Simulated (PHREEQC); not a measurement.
A made-up water analysis in mg/L, 25 °C, pH 5.77, pe -0.4:

| constituent | mg/L |
|---|---|
| Na | 0.579 |
| K | 0.061 |
| Ca | 0.337 |
| Mg | 0.0405 |
| Cl | 0.721 |
| S(6) as SO4 | 0.867 |
| Alkalinity as HCO3 | 0.413 |
| Br | 0.000922 |
| B | 0.000722 |
| Sr | 0.0125 |
| N(-3) as NH4 | 0.0215 |
| Mn(2) | 0.0169 |

Na is adjusted to close the charge balance.
Valence states are taken as typed.

All values are PHREEQC results (ion-association model, phreeqc.dat), not measurements.

### Question
Give the saturation index SI = log(IAP/K) of Celestite (SrSO4), Rhodochrosite (MnCO3), Gypsum (CaSO4:2H2O), before anything precipitates. Which could form?

### Answer
Celestite -5.27; Rhodochrosite -5.03; Gypsum -5.57. All of them are undersaturated. (pH 5.77.)

A positive SI says that a solid can form, not how fast.
